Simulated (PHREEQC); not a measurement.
A solution holds 57 mmol/kgw NH4HS, 22 mmol/kgw NaAsO2 and 17 mmol/kgw NH3, at 20 °C. Closed to the air; pH follows from the charge balance.

Equilibrium calculation in PHREEQC: ion-association model, wateq4f.dat.

```
Property                   Value
----------------  --------------
pH                         10.14
ionic strength    0.0352 mol/kgw
total alkalinity     96.0 meq/kg
```

| species | molality | activity | log γ |
|---|---|---|---|
| NH3 | 0.0608 | 0.0608 | 0.000 |
| Na+ | 0.0220 | 0.0186 | -0.074 |
| AsS(OH)(HS)- | 0.0220 | 0.0186 | -0.073 |
| NH4+ | 0.0132 | 0.0111 | -0.075 |
| HS- | 0.0130 | 0.0109 | -0.078 |
| OH- | 0.000112 | 9.34e-5 | -0.078 |

No solid was allowed to form. The polysulfide entries of wateq4f.dat were taken out for this run.
